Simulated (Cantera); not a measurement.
An adiabatic, constant-volume homogeneous reactor starts with CH4 : O2 : N2 = 1 : 1.67 : 6.27 (molar parts), at 1250 K and 1000000 Pa.

Model: GRI-Mech 3.0 (53 species, 325 reactions), integrated in Cantera. Above 3000 K some thermodynamic fits are extrapolated.

Problem. Predict: time of steepest temperature rise; temperature at 2.00 s; equilibrium temperature; x(O2) at 2.00 s; x(CH2O) at 2.00 s; x(H2O2) at 2.00 s; x(CO2) at 2.00 s.

Solution. 
| Quantity | Result |
|---|---|
| time of steepest temperature rise | 2.69 ms |
| temperature at 2.00 s | 3046 K |
| equilibrium temperature | 3046 K |
| x(O2) at 2.00 s | 0.00377 (gas-phase equilibrium 0.00377) |
| x(CH2O) at 2.00 s | 1.81e-8 (gas-phase equilibrium 1.81e-8) |
| x(H2O2) at 2.00 s | 1.00e-6 (gas-phase equilibrium 1.00e-6) |
| x(CO2) at 2.00 s | 0.0467 (gas-phase equilibrium 0.0467) |
